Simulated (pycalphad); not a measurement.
All values are pycalphad results on the COST 507 light-alloy database (1999) (1 atm), not direct measurements. These are 1990s assessments: newer ones move some temperatures and phases. The system is extrapolated from its subsystems; higher-order compounds may be missing. Phase fractions are per mole of atoms. Diffusion is slow at the low end, where real alloys seldom reach equilibrium.

Give the equilibrium state of Mg-0.9085Cu-0.6539Si-0.7494Al (wt.%) at 77 °C.


```
T = 350.00 K, P = 101325 Pa, N = 1 mol of atoms
G = -12094 J/mol, H = 710 J/mol, S = 36.58 J/(mol K)  (SER reference)
chemical potentials (J/mol): Mg -11544, Cu -52611, Si -69059, Al -23198
phase             fraction      x(Mg)      x(Cu)      x(Si)      x(Al)
HCP_A3              0.9676     0.9995   3.93e-10      1e-14   0.000517
MG2SI               0.0171     0.6667       none     0.3333       none
QPHASE              0.0103     0.3750     0.1875       none     0.4375
LAVES_C36           0.0051     0.3333     0.3108       none     0.3559
```

Give the equilibrium state of Mg-0.9085Cu-0.6539Si-0.7494Al (wt.%) at 627 °C.


```
T = 900.00 K, P = 101325 Pa, N = 1 mol of atoms
G = -40579 J/mol, H = 20460 J/mol, S = 67.82 J/(mol K)  (SER reference)
chemical potentials (J/mol): Mg -39927, Cu -97927, Si -81573, Al -71113
phase             fraction      x(Mg)      x(Cu)      x(Si)      x(Al)
HCP_A3              0.5645     0.9968   2.75e-05   2.31e-05     0.0032
LIQUID              0.4355     0.9675     0.0080     0.0131     0.0115
```

Database names, with the compositions (at.%) that they take in these runs: MG2SI: Mg 67 Si 33; LAVES_C36: Al 32-36 Cu 31-35 Mg 33; QPHASE: Al 44 Mg 38 Cu 19. HCP_A3 is hcp. An entry "none" or "no" means that the model of the phase leaves that element out.
